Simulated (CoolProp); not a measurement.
A single-stage vapour-compression cycle with the fluid: evaporating at 228.15 K (dew point), condensing at 291.15 K (bubble point), superheat 8 K, subcooling 5 K, compressor efficiency 0.6, no pressure losses. The same conditions are run with several fluids, on thermodynamics alone (safety and materials aside).

Values from CoolProp's reference Helmholtz-energy equation of state of each fluid (R1234yf: Lemmon 2022; propylene: Lemmon 2013; ammonia: Gao 2020; hydrogen chloride: Thol 2018; R13: Platzer 1990). The equations of Platzer and Polt are older, rougher fits.

| fluid | cooling COP | pressure ratio | discharge temperature (K) | refrigerating effect (kJ/kg) | volumetric capacity (kJ/m³) |
|---|---|---|---|---|---|
| R1234yf | 1.65 | 11.5 | 329.5 | 122 | 352 |
| propylene | 1.70 | (withheld) | 362.8 | 310 | 785 |
| ammonia | (withheld) | 14.8 | 548.7 | 1160 | 555 |
| hydrogen chloride | 1.48 | 6.33 | (withheld) | 293 | 3800 |
| R13 | 1.29 | 6.03 | 340.9 | 69.0 | 2080 |

### Question
Complete the blanks.

### Answer

- propylene, pressure ratio: 8.47
- ammonia, cooling COP: 1.64
- hydrogen chloride, discharge temperature (K): 486.2
